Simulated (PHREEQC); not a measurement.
PHREEQC input (ion-association model, wateq4f.dat):

```
SOLUTION 1
  temp 25
  units mmol/kgw
  pH 7 charge
  Cl 70
  Zn 35
  Na 17
  S(6) 30
  Mn(2) 30
END
```

Output (species under 1e-08 mol/kgw left out):

```
Initial solution 1.

-----------------------------Solution composition------------------------------

	Elements           Molality       Moles

	Cl                7.000e-02   7.000e-02
	Mn(2)             3.000e-02   3.000e-02
	Na                1.700e-02   1.700e-02
	S(6)              3.000e-02   3.000e-02
	Zn                3.500e-02   3.500e-02

----------------------------Description of solution----------------------------

                                       pH  =   8.470      Charge balance
                                       pe  =   4.000
                        Activity of water  =   0.997
                 Ionic strength (mol/kgw)  =   1.502e-01
                       Mass of water (kg)  =   1.000e+00
                 Total alkalinity (eq/kg)  =   1.700e-02
                       Temperature (°C)  =  25.00
                  Electrical balance (eq)  =   1.117e-12
 Percent error, 100*(Cat-|An|)/(Cat+|An|)  =   0.00
                               Iterations  =  10
                                  Total H  = 1.110294e+02
                                  Total O  = 5.564322e+01

----------------------------Distribution of species----------------------------

                                               Log       Log       Log    mole V
   Species          Molality    Activity  Molality  Activity     Gamma  cm³/mol

   OH-             4.036e-06   2.946e-06    -5.394    -5.531    -0.137     (0)
   H2O             5.551e+01   9.973e-01     1.744    -0.001     0.000     18.07
Cl            7.000e-02
   Cl-             6.442e-02   4.726e-02    -1.191    -1.325    -0.134     (0)
   ZnOHCl          2.526e-03   2.615e-03    -2.598    -2.583     0.015     (0)
   MnCl+           1.945e-03   1.473e-03    -2.711    -2.832    -0.121     (0)
   ZnCl+           9.763e-04   7.221e-04    -3.010    -3.141    -0.131     (0)
   ZnCl2           3.452e-05   3.574e-05    -4.462    -4.447     0.015     (0)
   MnCl2           2.935e-05   3.038e-05    -4.532    -4.517     0.015     (0)
   ZnCl3-          2.562e-06   1.895e-06    -5.591    -5.722    -0.131     (0)
   MnCl3-          5.223e-07   3.955e-07    -6.282    -6.403    -0.121     (0)
   ZnCl4-2         1.365e-07   4.489e-08    -6.865    -7.348    -0.483     (0)
Mn(2)         3.000e-02
   Mn+2            2.147e-02   7.649e-03    -1.668    -2.116    -0.448     (0)
   MnSO4           6.476e-03   6.704e-03    -2.189    -2.174     0.015     (0)
   MnCl+           1.945e-03   1.473e-03    -2.711    -2.832    -0.121     (0)
   MnOH+           7.642e-05   5.786e-05    -4.117    -4.238    -0.121     (0)
   MnCl2           2.935e-05   3.038e-05    -4.532    -4.517     0.015     (0)
   MnCl3-          5.223e-07   3.955e-07    -6.282    -6.403    -0.121     (0)
Na            1.700e-02
   Na+             1.659e-02   1.260e-02    -1.780    -1.900    -0.120     (0)
   NaSO4-          4.074e-04   3.111e-04    -3.390    -3.507    -0.117     (0)
S(6)          3.000e-02
   SO4-2           1.520e-02   4.929e-03    -1.818    -2.307    -0.489     (0)
   MnSO4           6.476e-03   6.704e-03    -2.189    -2.174     0.015     (0)
   ZnSO4           6.336e-03   6.559e-03    -2.198    -2.183     0.015     (0)
   Zn(SO4)2-2      7.897e-04   2.628e-04    -3.103    -3.580    -0.478     (0)
   NaSO4-          4.074e-04   3.111e-04    -3.390    -3.507    -0.117     (0)
Zn            3.500e-02
   Zn+2            1.594e-02   5.677e-03    -1.798    -2.246    -0.448     (0)
   ZnSO4           6.336e-03   6.559e-03    -2.198    -2.183     0.015     (0)
   Zn(OH)2         5.980e-03   6.190e-03    -2.223    -2.208     0.015     (0)
   ZnOHCl          2.526e-03   2.615e-03    -2.598    -2.583     0.015     (0)
   ZnOH+           2.412e-03   1.832e-03    -2.618    -2.737    -0.119     (0)
   ZnCl+           9.763e-04   7.221e-04    -3.010    -3.141    -0.131     (0)
   Zn(SO4)2-2      7.897e-04   2.628e-04    -3.103    -3.580    -0.478     (0)
   ZnCl2           3.452e-05   3.574e-05    -4.462    -4.447     0.015     (0)
   Zn(OH)3-        7.585e-06   5.761e-06    -5.120    -5.240    -0.119     (0)
   ZnCl3-          2.562e-06   1.895e-06    -5.591    -5.722    -0.131     (0)
   ZnCl4-2         1.365e-07   4.489e-08    -6.865    -7.348    -0.483     (0)

------------------------------Saturation indices-------------------------------

  Phase               SI** log IAP   log K(298 K,   1 atm)

  Bianchite        -2.80     -4.56   -1.76  ZnSO4:6H2O
  Birnessite       -3.84     39.76   43.60  MnO2
  Goslarite        -2.60     -4.56   -1.96  ZnSO4:7H2O
  H2(g)           -24.94    -28.09   -3.15  H2
  H2O(g)           -1.51     -0.00    1.51  H2O
  Halite           -4.81     -3.23    1.58  NaCl
  Hausmannite       8.38     69.41   61.03  Mn3O4
  Manganite         1.95     27.29   25.34  MnOOH
  Mirabilite       -5.00     -6.12   -1.11  Na2SO4:10H2O
  MnCl2:4H2O       -7.48     -4.77    2.71  MnCl2:4H2O
  MnSO4            -7.09     -4.42    2.67  MnSO4
  Nsutite          -2.80     39.76   42.56  MnO2
  O2(g)           -33.31    -36.20   -2.89  O2
  Pyrochroite      -0.38     14.82   15.20  Mn(OH)2
  Pyrolusite       -1.62     39.76   41.38  MnO2
  Thenardite       -5.93     -6.11   -0.18  Na2SO4
  Zincite(c)        3.55     14.69   11.14  ZnO
  Zincosite        -7.56     -4.55    3.01  ZnSO4
  Zn(OH)2-a         2.24     14.69   12.45  Zn(OH)2
  Zn(OH)2-b         2.94     14.69   11.75  Zn(OH)2
  Zn(OH)2-c         2.49     14.69   12.20  Zn(OH)2
  Zn(OH)2-e         3.19     14.69   11.50  Zn(OH)2
  Zn(OH)2-g         2.98     14.69   11.71  Zn(OH)2
  Zn2(OH)2SO4       2.64     10.14    7.50  Zn2(OH)2SO4
  Zn2(OH)3Cl        4.39     19.59   15.20  Zn2(OH)3Cl
  Zn3O(SO4)2      -13.43      5.59   19.02  ZnO:2ZnSO4
  Zn4(OH)6SO4      11.12     39.52   28.40  Zn4(OH)6SO4
  Zn5(OH)8Cl2      15.37     53.87   38.50  Zn5(OH)8Cl2
  ZnCl2           -11.93     -4.90    7.03  ZnCl2
  ZnMetal         -36.00    -10.25   25.76  Zn
  ZnO(a)            3.38     14.69   11.31  ZnO
  ZnSO4:H2O        -3.98     -4.55   -0.57  ZnSO4:H2O

**For a gas, SI = log10(fugacity). Fugacity = pressure * phi / 1 atm.
  For ideal gases, phi = 1.
```

Precipitation was switched off in this run. Saturation is exceeded, for instance for Zn5(OH)8Cl2, Zn(OH)2-e; the values hold only as long as no solid forms. Rows of some solids may be left out of the saturation table. The pe isn't typed and stays at its default of 4, so the indices of metals, sulfur and redox gases mean little.
